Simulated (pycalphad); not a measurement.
**Effect of Si content in Al-Si**

Source of the numbers: pycalphad with the COST 507 light-alloy database (1999); pressure 1 atm. The data set is of 1999 and partly superseded. Amounts are mole fractions of atoms.

| alloy | liquidus (°C) | first solid | solidus (°C) | phases at 727 °C |
|---|---|---|---|---|
| Al-17.42Si (wt.%) | 652 | diamond (Si) | 577 | liquid 1.00 |
| Al-26.04Si (wt.%) | 770 | diamond (Si) | 577 | liquid 0.96, diamond (Si) 0.04 |
| Al-34.6Si (wt.%) | 878 | diamond (Si) | 577 | liquid 0.85, diamond (Si) 0.15 |
| Al-51.55Si (wt.%) | 1068 | diamond (Si) | 577 | liquid 0.63, diamond (Si) 0.37 |
| Al-68.27Si (wt.%) | … | diamond (Si) | 577 | … |

### Question
Fill in the missing entries.

### Answer

- Al-68.27Si (wt.%), liquidus (°C): 1220
- Al-68.27Si (wt.%), phases at 727 °C: diamond (Si) 0.58, liquid 0.42
